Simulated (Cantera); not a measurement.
## Carbon deposition, reforming and gasification: CH₃OH + NH₃

Charge: 1 mol CH₃OH, 0.35 mol NH₃, held at 1773 K and 230 Pa.

Method: chemical equilibrium by Gibbs-energy minimisation in Cantera with the NASA 1993 tables (ideal gas, pure condensed phases). Candidate condensed phases: C, C₆H₆, C₇H₈, C₈H₁₈, H₂O; 136 gas species. Rates play no part.

| Property | Value |
|---|---|
| x(H₂) | 0.678 |
| x(CO) | 0.270 |
| x(N₂) | 0.0472 |
| x(H) | 0.00489 |
| x(HCN) | 1.19e-5 |
| x(H₂O) | 1.11e-5 |
| x(CO₂) | 1.19e-6 |
| gas amount | 3.709 mol |
| log10 activity of C(graphite) (absent) | -1.91 |
